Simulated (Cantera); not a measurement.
Standard-state values (1 bar) from the NASA 1993 polynomials, evaluated with Cantera. Values are per mole of reaction as written; species without (g) are pure solids or liquids, kept so even where they would boil at 1 bar.

3 NH₄Cl + N(g) ⇌ 3 Cl(g) + 4 NH₃(g), with ΔH° = 651.0 kJ and ΔS° = 828.0 J/K at 300 K.

### Question
How far is the shortcut ΔG° ≈ ΔH°(300 K) − T·ΔS°(300 K) from the full temperature-dependent value at 448, 473, 498, 523, 548, 573, 598, 623, 648, 673 K?

### Answer
```tsv
T (K)	shortcut (kJ)	full (kJ)	difference (kJ)	difference in log10 K
448	280.1	282.9	-2.8	0.33
473	259.4	263.6	-4.3	0.47
498	238.7	244.7	-6.0	0.63
523	218.0	225.8	-7.9	0.79
548	197.3	207.0	-9.8	0.93
573	176.6	188.3	-11.8	1.07
598	155.9	169.7	-13.8	1.21
623	135.2	151.1	-16.0	1.34
648	114.5	132.7	-18.2	1.47
673	93.8	114.3	-20.5	1.59
```
The shortcut ignores the heat-capacity change of the reaction.
